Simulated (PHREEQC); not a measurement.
Part of a PHREEQC output (ion-association model, phreeqc.dat) (species under 1e-09 mol/kgw left out):

```
Initial solution 1.

-----------------------------Solution composition------------------------------

	Elements           Molality       Moles

	C(4)              1.050e-01   1.050e-01
	Cl                8.600e-03   8.600e-03
	F                 4.000e-05   4.000e-05
	K                 2.100e-01   2.100e-01
	Tma               8.600e-03   8.600e-03

----------------------------Description of solution----------------------------

                                       pH  =  11.471      Charge balance
                                       pe  =   4.000
    Specific Conductance (µS/cm,  20°C)  = 18644
                        Density (g/cm³)  =   1.01186
                               Volume (L)  =   1.00361
                        Activity of water  =   0.994
                 Ionic strength (mol/kgw)  =   3.206e-01
                       Mass of water (kg)  =   1.000e+00
                 Total alkalinity (eq/kg)  =   2.100e-01
                       Total CO2 (mol/kg)  =   1.050e-01
                       Temperature (°C)  =  20.00
                  Electrical balance (eq)  =   5.551e-16
 Percent error, 100*(Cat-|An|)/(Cat+|An|)  =   0.00
                               Iterations  =   9
                                  Total H  = 1.110185e+02
                                  Total O  = 5.582422e+01

----------------------------Distribution of species----------------------------

                                               Log       Log       Log    mole V
   Species          Molality    Activity  Molality  Activity     Gamma  cm³/mol

   OH-             3.005e-03   2.015e-03    -2.522    -2.696    -0.174     -3.50
   H2O             5.551e+01   9.943e-01     1.744    -0.002     0.000     18.05
C(4)          1.050e-01
   CO3-2           1.020e-01   2.731e-02    -0.992    -1.564    -0.572     -3.57
   HCO3-           3.045e-03   2.190e-03    -2.516    -2.659    -0.143     25.54
   CO2             1.665e-08   1.793e-08    -7.778    -7.746     0.032     34.19
Cl            8.600e-03
   Cl-             8.600e-03   5.873e-03    -2.066    -2.231    -0.166     18.38
F             4.000e-05
   F-              4.000e-05   2.682e-05    -4.398    -4.572    -0.174     -0.91
K             2.100e-01
   K+              2.100e-01   1.424e-01    -0.678    -0.847    -0.169      9.26
Tma           8.600e-03
   Tma+            8.600e-03   5.890e-03    -2.066    -2.230    -0.164     (0)

------------------------------Saturation indices-------------------------------

  Phase               SI** log IAP   log K(293 K,   1 atm)

  CO2(g)           -6.34     -7.75   -1.41  CO2
  H2(g)           -30.98    -34.07   -3.09  H2
  H2O(g)           -1.64     -0.00    1.63  H2O
  O2(g)           -23.03    -25.88   -2.85  O2
  Sylvite          -3.95     -3.08    0.87  KCl

**For a gas, SI = log10(fugacity). Fugacity = pressure * phi / 1 atm.
  For ideal gases, phi = 1.
```

Problem. What share of the C does its main species hold, and what mean charge does dissolved C carry?

Solution. CO3-2 holds 97 % of the C; over all its species the charge per C is -1.97.

No solid was allowed to form. (CH3)4N+ isn't in the database: it is added as a free cation with an ion size of 4 Å. Rows of some solids may be left out of the saturation table. The pe isn't typed and stays at its default of 4, so the indices of metals, sulfur and redox gases mean little.
